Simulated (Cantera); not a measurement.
## TEOS + H2O + H2 (silicon oxide and oxynitride deposition)

A closed system holds: 1 mol TEOS, a varied amount of H2O, 1.3 mol H2, equilibrated at 2.10 Torr.

Equilibrium computed with Cantera from the NASA thermochemical tables; the gas is ideal and each condensed phase is pure. Candidate condensed phases: C, C6H6, C7H8, C8H18, H2O, Si, SiC, SiO2; 123 gas species. The feed counts by its element totals alone. Mutual solubility and eutectic melting of coexisting phases are not modelled. The tables hold silica as quartz up to 1696 K and as liquid above; real silica turns to tridymite and cristobalite and melts near 1996 K. Rates play no part.

**Question.** Map the stable condensed phases over T = 1223, 1273, 1323, 1373, 1423, 1473, 1523, 1573, 1623, 1673, 1723, 1773, 1823 K and n(H2O) in mol = 0.91, 1.1, 1.3, 1.6, 1.9, 2.2, 2.7, 3.2, 3.9, 4.6, 5.5, 6.6.

**Answer.** 
```
T in K \ n(H2O) in mol
         0.91  1.1  1.3  1.6  1.9  2.2  2.7  3.2  3.9  4.6  5.5  6.6
   1823     A    A    A    A    A    A    A    B    B    B    C    D
   1773     A    A    A    A    A    A    A    B    B    B    D    D
   1723     A    A    A    A    A    A    A    B    B    B    D    D
   1673     A    A    A    A    A    A    A    B    B    B    D    D
   1623     A    A    A    A    A    A    A    B    B    B    D    D
   1573     A    A    A    A    A    A    A    B    B    B    D    D
   1523     A    A    A    A    A    A    A    B    B    B    D    D
   1473     A    A    A    A    A    A    A    B    B    E    D    D
   1423     A    A    A    A    A    A    A    B    E    E    E    D
   1373     A    A    A    A    A    A    A    E    E    E    E    D
   1323     A    A    A    A    A    A    F    F    F    E    E    D
   1273     G    G    G    G    G    G    G    G    G    G    G    D
   1223     G    G    G    G    G    G    G    G    G    G    G    D
```
A: C + SiC; B: SiC; C: gas only; D: SiO2; E: SiC + SiO2; F: C + SiC + SiO2; G: C + SiO2.
